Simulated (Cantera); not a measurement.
**Al2O3 + MgO + H2O (silicates and aluminates)**

Charge: 1 mol Al2O3, 0.12 mol MgO, 4.5 mol H2O, at 0.000180 bar.

Method: chemical equilibrium by Gibbs-energy minimisation in Cantera with the NASA 1993 tables (ideal gas, pure condensed phases). Candidate condensed phases: Al, Al2O3, H2O, Mg, MgAl2O4, MgO, Mg(OH)2; 25 gas species. Mutual solubility and eutectic melting of coexisting phases are not modelled. Condensed phases not in the tables: alloys, solid solutions and most ternary compounds. Kinetics and transport are ignored.

From 1627 °C to 1802 °C the condensed part is Al2O3(s) + MgAl2O4(s). The main Al-bearing gas is AlO2H throughout.

| T (°C) | x H2O | x H2 | x H | x O2 | x OH | x O | n Al2O3(s) | n MgAl2O4(s) |
|---|---|---|---|---|---|---|---|---|
| 1627 | 0.885 | 0.0548 | 0.0138 | 0.0246 | 0.0184 | 0.00349 | 0.880 | 0.120 |
| 1652 | 0.866 | 0.0620 | 0.0177 | 0.0278 | 0.0214 | 0.00458 | 0.881 | 0.119 |
| 1677 | 0.845 | 0.0697 | 0.0226 | 0.0314 | 0.0249 | 0.00596 | 0.881 | 0.119 |
| 1702 | 0.822 | 0.0778 | 0.0284 | 0.0352 | 0.0286 | 0.00770 | 0.882 | 0.118 |
| 1727 | 0.796 | 0.0864 | 0.0356 | 0.0392 | 0.0328 | 0.00988 | 0.883 | 0.117 |
| 1752 | 0.766 | 0.0952 | 0.0443 | 0.0435 | 0.0372 | 0.0126 | 0.885 | 0.115 |
| 1777 | 0.734 | 0.104 | 0.0546 | 0.0480 | 0.0420 | 0.0159 | 0.888 | 0.112 |
| 1802 | 0.698 | 0.113 | 0.0667 | 0.0527 | 0.0471 | 0.0199 | 0.893 | 0.107 |
x: gas mole fraction; n: condensed amount in mol.
